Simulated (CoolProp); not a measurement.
A single-stage vapour-compression cycle with the fluid: evaporating at 292.15 K (dew point), condensing at 358.15 K (bubble point), superheat 5 K, subcooling 5 K, compressor efficiency 0.7, no pressure losses. The same conditions are run with several fluids, on thermodynamics alone (safety and materials aside).

The numbers come from the reference Helmholtz-energy equation of state of each fluid (sulfur dioxide: Gao 2016; isobutane: Bücker 2006; vinyl chloride: Thol 2022; R11: Jacobsen 1992; R1234ze(E): Thol 2016; CF3OCH3 (HFE-143m): Akasaka 2012) in CoolProp.

Task: Rank sulfur dioxide, isobutane, vinyl chloride, R11, R1234ze(E), CF3OCH3 (HFE-143m) by cooling COP, highest first.

Result: R11 (2.52), vinyl chloride (2.44), sulfur dioxide (2.42), isobutane (2.06), R1234ze(E) (1.88), CF3OCH3 (HFE-143m) (1.86)

| fluid | pressure ratio | discharge temperature (K) | refrigerating effect (kJ/kg) | volumetric capacity (kJ/m³) |
|---|---|---|---|---|
| sulfur dioxide | 6.31 | 477.2 | 277 | 2430 |
| isobutane | 5.07 | 364.3 | 184 | 1380 |
| vinyl chloride | 5.24 | 411.6 | 234 | 2080 |
| R11 | 6.89 | 390.4 | 130 | 640 |
| R1234ze(E) | 5.39 | 370.4 | 84.8 | 1810 |
| CF3OCH3 (HFE-143m) | 5.12 | 373.5 | 90.5 | 2020 |
